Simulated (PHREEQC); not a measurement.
PHREEQC input (ion-association model, wateq4f.dat):

```
SOLUTION 1
  temp 62
  units mol/kgw
  pH 7 charge
  N(5) 0.3
  C(4) 7.9e-06
END
```

Output:

```
Initial solution 1.

-----------------------------Solution composition------------------------------

	Elements           Molality       Moles

	C(4)              7.900e-06   7.900e-06
	N(5)              3.000e-01   3.000e-01

----------------------------Description of solution----------------------------

                                       pH  =   0.636      Charge balance
                                       pe  =   4.000
                        Activity of water  =   0.990
                 Ionic strength (mol/kgw)  =   3.000e-01
                       Mass of water (kg)  =   1.000e+00
                 Total alkalinity (eq/kg)  =  -3.000e-01
                       Total CO2 (mol/kg)  =   7.900e-06
                       Temperature (°C)  =  62.00
                  Electrical balance (eq)  =  -2.048e-17
 Percent error, 100*(Cat-|An|)/(Cat+|An|)  =  -0.00
                               Iterations  =  10
                                  Total H  = 1.113124e+02
                                  Total O  = 5.640623e+01

----------------------------Distribution of species----------------------------

                                               Log       Log       Log    mole V
   Species          Molality    Activity  Molality  Activity     Gamma  cm³/mol

   H+              3.000e-01   2.311e-01    -0.523    -0.636    -0.113      0.00
   OH-             6.731e-13   4.417e-13   -12.172   -12.355    -0.183     (0)
   H2O             5.551e+01   9.898e-01     1.744    -0.004     0.000     18.34
C(4)          7.900e-06
   CO2             7.900e-06   8.465e-06    -5.102    -5.072     0.030     (0)
   HCO3-           2.614e-11   1.847e-11   -10.583   -10.734    -0.151     (0)
   CO3-2           2.326e-20   5.796e-21   -19.633   -20.237    -0.604     (0)
H(0)          5.086e-13
   H2              2.543e-13   2.725e-13   -12.595   -12.565     0.030     (0)
N(5)          3.000e-01
   NO3-            3.000e-01   1.920e-01    -0.523    -0.717    -0.194     (0)
O(0)          0.000e+00
   O2              0.000e+00   0.000e+00   -56.667   -56.637     0.030     (0)

------------------------------Saturation indices-------------------------------

  Phase               SI** log IAP   log K(335 K,   1 atm)

  CO2(g)           -3.28     -5.07   -1.80  CO2
  H2(g)            -9.27    -12.56   -3.29  H2
  H2O(g)           -0.66     -0.00    0.66  H2O
  O2(g)           -53.57    -56.64   -3.07  O2

**For a gas, SI = log10(fugacity). Fugacity = pressure * phi / 1 atm.
  For ideal gases, phi = 1.
```

Precipitation was switched off in this run. Constants without temperature data keep their 25 °C values here. Rows of some solids may be left out of the saturation table. The pe isn't typed and stays at its default of 4, so the indices of metals, sulfur and redox gases mean little. Solids whose constants lack an enthalpy keep their 25 °C log K in the table.
